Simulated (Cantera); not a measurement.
Standard-state values (1 bar) from the NASA 1993 polynomials, evaluated with Cantera. Values are per mole of reaction as written; species without (g) are pure solids or liquids, kept so even where they would boil at 1 bar. The tables' values for C₂F₄ are old estimates.

CH₄(g) + C₂F₄(g) ⇌ 3 C + 4 HF(g)

```csv
T (K),ΔH° (kJ),ΔS° (J/K),ΔG° (kJ),log10 K
1398,-357.4,234.0,-684.5,25.58
1423,-357.8,233.7,-690.4,25.34
1448,-358.2,233.5,-696.2,25.11
1473,-358.6,233.2,-702.1,24.90
1498,[?],[?],[?],[?]
1523,-359.4,232.7,-713.7,24.48
1548,[?],[?],[?],[?]
1573,-360.2,232.1,-725.3,24.09
1598,-360.6,231.8,-731.1,23.90
```

Some entries are withheld; supply them.


- 1498, ΔH° (kJ): -359.0
- 1498, ΔS° (J/K): 232.9
- 1498, ΔG° (kJ): -707.9
- 1498, log10 K: 24.68
- 1548, ΔH° (kJ): -359.8
- 1548, ΔS° (J/K): 232.4
- 1548, ΔG° (kJ): -719.5
- 1548, log10 K: 24.28
